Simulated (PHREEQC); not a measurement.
**Polishing slurry liquid: an equilibrium model**

A solution holds 0.0051 mol HNO3 and 2.6e-07 mol H4SiO4 per kg of water, at 25 °C. It is in equilibrium with CO2 at log p = -1 (atm). Otherwise closed; pH follows from the charge balance.

Equilibrium calculation in PHREEQC: ion-association model, phreeqc.dat.

Q: Give the saturation index SI = log(IAP/K) of SiO2(a) (SiO2), Quartz (SiO2), Chalcedony (SiO2), before anything precipitates. Which could form?

A: SiO2(a) -3.87; Quartz -2.60; Chalcedony -3.03. All of them are undersaturated. (pH 2.32.)
